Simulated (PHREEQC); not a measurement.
Part of a PHREEQC output (ion-association model, wateq4f.dat) (species under 1e-09 mol/kgw left out):

```
Initial solution 1.

-----------------------------Solution composition------------------------------

	Elements           Molality       Moles

	Cd                5.400e-02   5.400e-02
	Cl                1.109e-01   1.109e-01
	Na                2.100e-02   2.100e-02

----------------------------Description of solution----------------------------

                                       pH  =   9.159      Charge balance
                                       pe  =   4.000
                        Activity of water  =   0.998
                 Ionic strength (mol/kgw)  =   7.394e-02
                       Mass of water (kg)  =   1.000e+00
                 Total alkalinity (eq/kg)  =   1.810e-02
                       Temperature (°C)  =  45.00
                  Electrical balance (eq)  =  -2.254e-14
 Percent error, 100*(Cat-|An|)/(Cat+|An|)  =  -0.00
                               Iterations  =  12
                                  Total H  = 1.110305e+02
                                  Total O  = 5.552432e+01

----------------------------Distribution of species----------------------------

                                               Log       Log       Log    mole V
   Species          Molality    Activity  Molality  Activity     Gamma  cm³/mol

   OH-             7.268e-05   5.650e-05    -4.139    -4.248    -0.109     (0)
   H2O             5.551e+01   9.976e-01     1.744    -0.001     0.000     18.19
Cd            5.400e-02
   CdCl+           2.267e-02   1.795e-02    -1.645    -1.746    -0.101     (0)
   CdOHCl          1.563e-02   1.590e-02    -1.806    -1.799     0.007     (0)
   Cd+2            8.995e-03   3.535e-03    -2.046    -2.452    -0.406     (0)
   CdCl2           3.937e-03   4.005e-03    -2.405    -2.397     0.007     (0)
   CdOH+           2.144e-03   1.697e-03    -2.669    -2.770    -0.101     (0)
   CdCl3-          2.114e-04   1.674e-04    -3.675    -3.776    -0.101     (0)
   Cd2OH+3         1.903e-04   2.327e-05    -3.721    -4.633    -0.913     (0)
   Cd(OH)2         3.210e-05   3.265e-05    -4.493    -4.486     0.007     (0)
   Cd(OH)3-        6.654e-09   5.268e-09    -8.177    -8.278    -0.101     (0)
Cl            1.109e-01
   Cl-             6.409e-02   4.995e-02    -1.193    -1.301    -0.108     (0)
   CdCl+           2.267e-02   1.795e-02    -1.645    -1.746    -0.101     (0)
   CdOHCl          1.563e-02   1.590e-02    -1.806    -1.799     0.007     (0)
   CdCl2           3.937e-03   4.005e-03    -2.405    -2.397     0.007     (0)
   CdCl3-          2.114e-04   1.674e-04    -3.675    -3.776    -0.101     (0)
Na            2.100e-02
   Na+             2.100e-02   1.667e-02    -1.678    -1.778    -0.100     (0)

------------------------------Saturation indices-------------------------------

  Phase               SI** log IAP   log K(318 K,   1 atm)

  Cd(gamma)       -23.21    -10.45   12.75  Cd
  Cd(OH)2           2.21     15.86   13.65  Cd(OH)2
  Cd(OH)2(a)        3.09     15.86   12.77  Cd(OH)2
  CdCl2            -4.17     -5.05   -0.89  CdCl2
  CdCl2:2.5H2O     -3.20     -5.06   -1.86  CdCl2:2.5H2O
  CdCl2:H2O        -3.26     -5.06   -1.79  CdCl2:H2O
  CdMetal         -23.11    -10.45   12.66  Cd
  CdOHCl            2.23      5.40    3.18  CdOHCl
  H2(g)           -26.32    -29.55   -3.23  H2
  H2O(g)           -1.03     -0.00    1.03  H2O
  Halite           -4.70     -3.08    1.62  NaCl
  Monteponite       3.24     15.86   12.63  CdO
  O2(g)           -24.23    -27.24   -3.01  O2

**For a gas, SI = log10(fugacity). Fugacity = pressure * phi / 1 atm.
  For ideal gases, phi = 1.
```

**Question.** What share of the Cl does its main species hold, and what mean charge does dissolved Cl carry?

**Answer.** Cl- holds 58 % of the Cl; over all its species the charge per Cl is -0.38.

This is a speciation only: nothing precipitates in the calculation. The solution is supersaturated, for example in CdOHCl, so a real one may precipitate; this is no full list. Constants without temperature data keep their 25 °C values here. Rows of some solids may be left out of the saturation table. The pe isn't typed and stays at its default of 4, so the indices of metals, sulfur and redox gases mean little. Solids whose constants lack an enthalpy keep their 25 °C log K in the table.
